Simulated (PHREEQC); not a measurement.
PHREEQC input (acid-base model without metal-ligand complexes, phreeqc.dat):

```
SOLUTION 1
  temp 25
  units mol/kgw
  pH 7 charge
  Br 0.17
  Na 0.17
  Cl 0.3444
  Mn(2) 0.0022
  Mg 0.17
END
```

Output (species under 1e-08 mol/kgw left out):

```
Initial solution 1.

-----------------------------Solution composition------------------------------

	Elements           Molality       Moles

	Br                1.700e-01   1.700e-01
	Cl                3.444e-01   3.444e-01
	Mg                1.700e-01   1.700e-01
	Mn(2)             2.200e-03   2.200e-03
	Na                1.700e-01   1.700e-01

----------------------------Description of solution----------------------------

                                       pH  =   6.334      Charge balance
                                       pe  =   4.000
    Specific Conductance (µS/cm,  25°C)  = 40577
                        Density (g/cm³)  =   1.02358
                               Volume (L)  =   1.01014
                        Activity of water  =   0.985
                 Ionic strength (mol/kgw)  =   6.866e-01
                       Mass of water (kg)  =   1.000e+00
                 Total alkalinity (eq/kg)  =  -7.220e-18
                       Temperature (°C)  =  25.00
                  Electrical balance (eq)  =   3.399e-14
 Percent error, 100*(Cat-|An|)/(Cat+|An|)  =   0.00
                               Iterations  =   4
                                  Total H  = 1.110124e+02
                                  Total O  = 5.550622e+01

----------------------------Distribution of species----------------------------

                                               Log       Log       Log    mole V
   Species          Molality    Activity  Molality  Activity     Gamma  cm³/mol

   H+              6.148e-07   4.637e-07    -6.211    -6.334    -0.123      0.00
   OH-             3.541e-08   2.151e-08    -7.451    -7.667    -0.216     -2.61
   H2O             5.551e+01   9.854e-01     1.744    -0.006     0.000     18.07
Br            1.700e-01
   Br-             1.700e-01   9.950e-02    -0.770    -1.002    -0.233     25.24
Cl            3.444e-01
   Cl-             3.444e-01   2.168e-01    -0.463    -0.664    -0.201     18.80
Mg            1.700e-01
   Mg+2            1.700e-01   4.907e-02    -0.770    -1.309    -0.540    -20.40
   MgOH+           5.380e-07   3.786e-07    -6.269    -6.422    -0.153     (0)
Mn(2)         2.200e-03
   Mn+2            2.200e-03   5.017e-04    -2.658    -3.300    -0.642    -16.34
   MnOH+           4.138e-08   2.740e-08    -7.383    -7.562    -0.179     (0)
Na            1.700e-01
   Na+             1.700e-01   1.220e-01    -0.770    -0.913    -0.144     -0.50

------------------------------Saturation indices-------------------------------

  Phase               SI** log IAP   log K(298 K,   1 atm)

  H2(g)           -20.72    -23.82   -3.10  H2
  H2O(g)           -1.51     -0.01    1.50  H2O
  Halite           -3.15     -1.58    1.57  NaCl
  Hausmannite     -12.28     48.75   61.03  Mn3O4
  Manganite        -5.65     19.69   25.34  MnOOH
  O2(g)           -41.87    -44.76   -2.89  O2
  Pyrochroite      -5.84      9.36   15.20  Mn(OH)2
  Pyrolusite      -11.36     30.02   41.38  MnO2:H2O

**For a gas, SI = log10(fugacity). Fugacity = pressure * phi / 1 atm.
  For ideal gases, phi = 1.
```

No solid was allowed to form. Species that the database lacks are ignored. Rows of some solids may be left out of the saturation table. The pe isn't typed and stays at its default of 4, so the indices of metals, sulfur and redox gases mean little.
